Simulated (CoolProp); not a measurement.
20 sccm (0 °C, 1 atm) of nitrogen bubbles through liquid diethyl ether at 277.9 K and leaves saturated at a total pressure of 0.15 MPa (ideal gas phase). Each further row changes one setting.

Values from CoolProp's reference Helmholtz-energy equation of state, Thol 2014.

| case | vapour pressure (kPa) | mole fraction of vapour | delivery (mg/min) | delivery (sccm) | change of delivery for a bath 1 K warmer (%) |
|---|---|---|---|---|---|
| as stated | 30.8 | [?] | 17.1 | 5.17 | [?] |
| bath temperature 282.9 K | 38.4 | 0.256 | 22.8 | 6.89 | 6.0 |
| total pressure 0.3 MPa | 30.8 | 0.103 | 7.57 | 2.29 | [?] |

Q: What belongs in the gaps?

A: 
- as stated, mole fraction of vapour: 0.205
- as stated, change of delivery for a bath 1 K warmer (%): 5.9
- total pressure 0.3 MPa, change of delivery for a bath 1 K warmer (%): 5.2
